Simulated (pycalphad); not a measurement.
All values are pycalphad results on the COST 507 light-alloy database (1999) (1 atm), not direct measurements. The database dates from 1999; later assessments differ in places, in temperatures and in the compounds included.

### Question
How does the equilibrium phase assembly of Al-12.5Si-0.1109C (wt.%) change on cooling from 1850 K to 500 K?

### Answer
```json
[
 {"T (K)": "1784.0", "phases above": "liquid", "phases below": "AL4C3 + liquid"},
 {"T (K)": "1685.1", "phases above": "AL4C3 + liquid", "phases below": "AL4C3 + AL8SIC7 + liquid"},
 {"T (K)": "1683.9", "phases above": "AL4C3 + AL8SIC7 + liquid", "phases below": "AL8SIC7 + liquid"},
 {"T (K)": "1255.1", "phases above": "AL8SIC7 + liquid", "phases below": "AL4SIC4 + AL8SIC7 + liquid"},
 {"T (K)": "1252.5", "phases above": "AL4SIC4 + AL8SIC7 + liquid", "phases below": "AL4SIC4 + liquid"},
 {"T (K)": "850.2", "phases above": "AL4SIC4 + liquid", "phases below": "AL4SIC4 + fcc + liquid"},
 {"T (K)": "850.1", "phases above": "AL4SIC4 + fcc + liquid", "phases below": "AL4SIC4 + diamond (Si) + fcc"},
 {"T (K)": "698 ± 1", "phases above": "AL4SIC4 + diamond (Si) + fcc", "phases below": "AL8SIC7 + diamond (Si) + fcc"}
]
```
Changes were sought between steps of 25 K, so a narrower field can be missed.

Database names, with the compositions (at.%) that they take in these runs: AL4C3: Al 56 C 43 Si 1; AL8SIC7: Al 50 C 44 Si 6; AL4SIC4: Al 44 C 44 Si 11.
